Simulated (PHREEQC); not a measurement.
PHREEQC input (ion-association model, wateq4f.dat):

```
SOLUTION 1
  temp 81
  units mol/kgw
  pH 7 charge
  B 0.24819
  F 0.88076
  Cu(2) 0.11
END
```

Output (species under 1e-08 mol/kgw left out):

```
Initial solution 1.

-----------------------------Solution composition------------------------------

	Elements           Molality       Moles

	B                 2.482e-01   2.482e-01
	Cu(2)             1.100e-01   1.100e-01
	F                 8.808e-01   8.808e-01

----------------------------Description of solution----------------------------

                                       pH  =   2.349      Charge balance
                                       pe  =   4.000
                        Activity of water  =   0.994
                 Ionic strength (mol/kgw)  =   3.342e-01
                       Mass of water (kg)  =   1.000e+00
                 Total alkalinity (eq/kg)  =  -6.608e-01
                       Temperature (°C)  =  81.00
                  Electrical balance (eq)  =   1.049e-11
 Percent error, 100*(Cat-|An|)/(Cat+|An|)  =   0.00
                               Iterations  =  11
                                  Total H  = 1.111389e+02
                                  Total O  = 5.561134e+01

----------------------------Distribution of species----------------------------

                                               Log       Log       Log    mole V
   Species          Molality    Activity  Molality  Activity     Gamma  cm³/mol

   H+              5.894e-03   4.473e-03    -2.230    -2.349    -0.120      0.00
   H2O             5.551e+01   9.935e-01     1.744    -0.003     0.000     18.55
B             2.482e-01
   BF4-            2.007e-01   1.203e-01    -0.697    -0.920    -0.222     (0)
   H3BO3           2.452e-02   2.648e-02    -1.610    -1.577     0.033     (0)
   BF3OH-          1.440e-02   8.630e-03    -1.842    -2.064    -0.222     (0)
   BF2(OH)2-       8.545e-03   5.122e-03    -2.068    -2.291    -0.222     (0)
   BF(OH)3-        2.330e-05   1.397e-05    -4.633    -4.855    -0.222     (0)
   H2BO3-          1.344e-08   8.055e-09    -7.872    -8.094    -0.222     (0)
Cu(2)         1.100e-01
   Cu+2            1.091e-01   2.685e-02    -0.962    -1.571    -0.609     (0)
   CuF+            8.646e-04   6.088e-04    -3.063    -3.216    -0.152     (0)
   Cu2(OH)2+2      6.829e-07   1.679e-07    -6.166    -6.775    -0.609     (0)
   CuOH+           9.146e-08   5.964e-08    -7.039    -7.224    -0.186     (0)
F             8.808e-01
   BF4-            2.007e-01   1.203e-01    -0.697    -0.920    -0.222     (0)
   HF              1.519e-02   1.640e-02    -1.818    -1.785     0.033     (0)
   BF3OH-          1.440e-02   8.630e-03    -1.842    -2.064    -0.222     (0)
   BF2(OH)2-       8.545e-03   5.122e-03    -2.068    -2.291    -0.222     (0)
   F-              1.271e-03   8.087e-04    -2.896    -3.092    -0.196     (0)
   CuF+            8.646e-04   6.088e-04    -3.063    -3.216    -0.152     (0)
   HF2-            8.911e-05   5.669e-05    -4.050    -4.247    -0.196     (0)
   H2F2            7.100e-05   7.668e-05    -4.149    -4.115     0.033     (0)
   BF(OH)3-        2.330e-05   1.397e-05    -4.633    -4.855    -0.222     (0)

------------------------------Saturation indices-------------------------------

  Phase               SI** log IAP   log K(354 K,   1 atm)

  Cu(OH)2          -3.75      3.12    6.87  Cu(OH)2
  CuF2             -5.59     -7.76   -2.16  CuF2
  CuF2:2H2O        -2.79     -7.76   -4.97  CuF2:2H2O
  H2(g)           -12.70    -16.05   -3.35  H2
  H2O(g)           -0.29     -0.00    0.29  H2O
  O2(g)           -41.96    -45.07   -3.11  O2
  Tenorite         -2.73      3.13    5.85  CuO

**For a gas, SI = log10(fugacity). Fugacity = pressure * phi / 1 atm.
  For ideal gases, phi = 1.
```

Precipitation was switched off in this run. Complexes and solids missing from the database can't appear. Constants without temperature data keep their 25 °C values here. Real BF4- forms and hydrolyses slowly; the run takes it at equilibrium. Rows of some solids may be left out of the saturation table. The pe isn't typed and stays at its default of 4, so the indices of metals, sulfur and redox gases mean little. Solids whose constants lack an enthalpy keep their 25 °C log K in the table.
